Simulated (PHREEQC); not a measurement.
Make-up at 9 °C: 0.02 mol/kgw KH2PO4, 0.1 mol/kgw Na2CO3 and 0.15 mol/kgw NaCl. Closed to the air; pH follows from the charge balance.

All values are PHREEQC results (ion-association model, phreeqc.dat), not measurements.

**Question.** Give the saturation index SI = log(IAP/K) of Sylvite (KCl), Halite (NaCl), before anything precipitates. Which could form?

**Answer.** Sylvite -3.69; Halite -3.19. All of them are undersaturated. (pH 10.45.)

Away from 25 °C the constants follow the database's enthalpies or fits; those with neither stay at their 25 °C values.

A positive SI says that a solid can form, not how fast.
